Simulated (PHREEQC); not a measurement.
## Alkaline etch or developer

Dissolve 52 mmol/kgw NaOH, 0.072 mmol/kgw NaAlO2 and 5.5 mmol/kgw K2CO3 at 25 °C. Closed to the air; pH follows from the charge balance.

Model: ion-association model, phreeqc.dat, run in PHREEQC.

Q: Give the saturation index SI = log(IAP/K) of Al(OH)3(a) (Al(OH)3), Gibbsite (Al(OH)3), before anything precipitates. Which could form?

A: Al(OH)3(a) -4.98; Gibbsite -2.29. All of them are undersaturated. (pH 12.61.)
